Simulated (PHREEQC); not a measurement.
Synthetic water in mg/L, 20 °C, pH 5.85, pe 11.4: Na 15.3; K 1.31; Ca 0.14; Mg 1.89; Cl 4.49; S(6) as SO4 18.5; Alkalinity as HCO3 59.1; Ba 2.75; O(0) (dissolved oxygen) 0.00874; Pb 0.0593; Br 0.0954.

Na is adjusted to close the charge balance.
Valence states are taken as typed.

Computed with PHREEQC (ion-association model, phreeqc.dat).

No solid was allowed to form.

Question: Predict the specific conductance.

Answer: specific conductance 135 µS/cm.

Question: In which forms is S present?

Answer: SO4-2 98 %, MgSO4 1.0 %, BaSO4 0.6 % of the S.

Saturation is exceeded, for instance for Barite; the values hold only as long as no solid forms.
